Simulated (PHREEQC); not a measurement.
PHREEQC input (Pitzer model, pitzer.dat):

```
SOLUTION 1
  temp 20
  units mol/kgw
  pH 7 charge
  Br 2.2
  K 2.2
  S(6) 0.75
  Na 1.5
  Cl 0.4
  Mg 0.2
END
```

Output (species under 1e-12 mol/kgw left out):

```
Initial solution 1.

-----------------------------Solution composition------------------------------

	Elements           Molality       Moles

	Br                2.200e+00   2.200e+00
	Cl                4.000e-01   4.000e-01
	K                 2.200e+00   2.200e+00
	Mg                2.000e-01   2.000e-01
	Na                1.500e+00   1.500e+00
	S(6)              7.500e-01   7.500e-01

----------------------------Description of solution----------------------------

                                       pH  =   6.538      Charge balance
                                       pe  =   4.000
    Specific Conductance (µS/cm,  20°C)  = 156691
                        Density (g/cm³)  =   1.25141
                               Volume (L)  =   1.10865
                        Activity of water  =   0.885
                 Ionic strength (mol/kgw)  =   5.050e+00
                       Mass of water (kg)  =   1.000e+00
                 Total alkalinity (eq/kg)  =   3.578e-16
                       Temperature (°C)  =  20.00
                  Electrical balance (eq)  =  -2.818e-13
 Percent error, 100*(Cat-|An|)/(Cat+|An|)  =  -0.00
                               Iterations  =  11
                         Gamma iterations  =   5
                      Osmotic coefficient  =   0.93171
                         Density of water  =   0.99820
                                  Total H  = 1.110124e+02
                                  Total O  = 5.850622e+01

----------------------------Distribution of species----------------------------

                                                    MacInnes  MacInnes
                                MacInnes       Log       Log       Log    mole V
   Species          Molality    Activity  Molality  Activity     Gamma  cm³/mol

   H+              1.509e-07   2.899e-07    -6.821    -6.538     0.284      0.00
   OH-             4.793e-08   2.091e-08    -7.319    -7.680    -0.360      3.17
   H2O             5.551e+01   8.854e-01     1.744    -0.053     0.000     18.05
Br            2.200e+00
   Br-             2.200e+00   1.418e+00     0.342     0.152    -0.191     25.83
Cl            4.000e-01
   Cl-             4.000e-01   2.344e-01    -0.398    -0.630    -0.232     19.79
K             2.200e+00
   K+              2.200e+00   1.168e+00     0.342     0.068    -0.275     11.68
Mg            2.000e-01
   Mg+2            2.000e-01   9.666e-02    -0.699    -1.015    -0.316    -18.10
   MgOH+           8.294e-07   2.940e-07    -6.081    -6.532    -0.450     (0)
Na            1.500e+00
   Na+             1.500e+00   1.051e+00     0.176     0.021    -0.155      0.91
S(6)          7.500e-01
   SO4-2           7.500e-01   1.212e-02    -0.125    -1.917    -1.792     24.91
   HSO4-           7.264e-07   2.917e-07    -6.139    -6.535    -0.396     41.55

------------------------------Saturation indices-------------------------------

  Phase               SI** log IAP   log K(293 K,   1 atm)

  Arcanite          0.17     -1.78   -1.95  K2SO4
  Bischofite       -7.25     -2.59    4.65  MgCl2:6H2O
  Brucite          -5.43    -16.37  -10.94  Mg(OH)2
  Carnallite       -7.56     -3.15    4.40  KMgCl3:6H2O
  Epsomite         -1.42     -3.30   -1.89  MgSO4:7H2O
  Glaserite         0.27     -3.61   -3.88  NaK3(SO4)2
  H2O(g)           -1.69     -0.05    1.63  H2O
  Halite           -2.18     -0.61    1.57  NaCl
  Hexahydrite      -1.69     -3.25   -1.55  MgSO4:6H2O
  Kainite          -3.46     -3.65   -0.19  KMgClSO4:3H2O
  Kieserite        -2.80     -2.98   -0.18  MgSO4:H2O
  Leonhardite      -2.26     -3.14   -0.89  MgSO4:4H2O
  Leonite          -0.95     -4.92   -3.98  K2Mg(SO4)2:4H2O
  MgCl2_2H2O      -17.36     -2.38   14.98  MgCl2:2H2O
  MgCl2_4H2O       -9.57     -2.49    7.08  MgCl2:4H2O
  Mirabilite       -0.94     -2.40   -1.46  Na2SO4:10H2O
  Misenite        -41.30    -52.10  -10.81  K8H6(SO4)7
  Pentahydrite     -1.91     -3.20   -1.28  MgSO4:5H2O
  Schoenite        -0.70     -5.03   -4.33  K2Mg(SO4)2:6H2O
  Sylvite          -1.41     -0.56    0.84  KCl
  Thenardite       -1.60     -1.87   -0.28  Na2SO4

**For a gas, SI = log10(fugacity). Fugacity = pressure * phi / 1 atm.
  For ideal gases, phi = 1.
```

This is a speciation only: nothing precipitates in the calculation. The solution is supersaturated, for example in Arcanite, Glaserite, so a real one may precipitate; this is no full list. Complexes and solids missing from the database can't appear. Rows of some solids may be left out of the saturation table. The pe isn't typed and stays at its default of 4, so the indices of metals, sulfur and redox gases mean little.
